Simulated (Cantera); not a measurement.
Source: NASA polynomial tables (part measured, part estimated), evaluated in Cantera. Values are per mole of reaction as written; species without (g) are pure solids or liquids, kept so even where they would boil at 1 bar.

Task: Between 300 and 750 K, where is each reaction favourable under standard conditions?
- CsCl + 4 H(g) + N(g) → Cs(g) + NH₄Cl

Result: 
- CsCl + 4 H(g) + N(g) → Cs(g) + NH₄Cl: ΔG° is -1007 kJ at 300 K and -800 kJ at 750 K; it stays negative (K > 1). ΔH° is -1158 kJ and ΔS° -476 J/K at 750 K.
